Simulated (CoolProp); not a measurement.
The fluid at 298.15 K and 0.0164 MPa flows at 0.074 m/s in a round tube of 1 mm bore and 15 µm roughness, fully developed (64/Re and Nu = 3.66 if laminar; Colebrook and Gnielinski if turbulent). The same conditions are run with several fluids, on thermodynamics alone (safety and materials aside).

The numbers come from the reference Helmholtz-energy equation of state of each fluid (n-hexane: Thol 2019; R125: Lemmon 2005; R1234yf: Lemmon 2022; R152A: Outcalt 1996; propylene: Lemmon 2013) in CoolProp.

| fluid | Reynolds number | Darcy friction factor | pressure drop (Pa/m) | heat-transfer coefficient (W/(m² K)) | mass flow (kg/h) |
|---|---|---|---|---|---|
| n-hexane | 6.83 | 9.37 | 14.8 | 50.5 | 0.000121 |
| R125 | 4.55 | 14.1 | 30.7 | 51.2 | 0.000167 |
| R1234yf | 4.52 | 14.1 | 29.3 | 50.8 | 0.000158 |
| R152A | 2.92 | 21.9 | 26.4 | 51.6 | 9.17e-5 |
| propylene | 2.41 | 26.6 | 20.3 | 62.6 | 5.84e-5 |

Transport values come from each fluid's own correlations; those of R1234yf, R152A, propylene are estimates that may be off by 10 % or more.
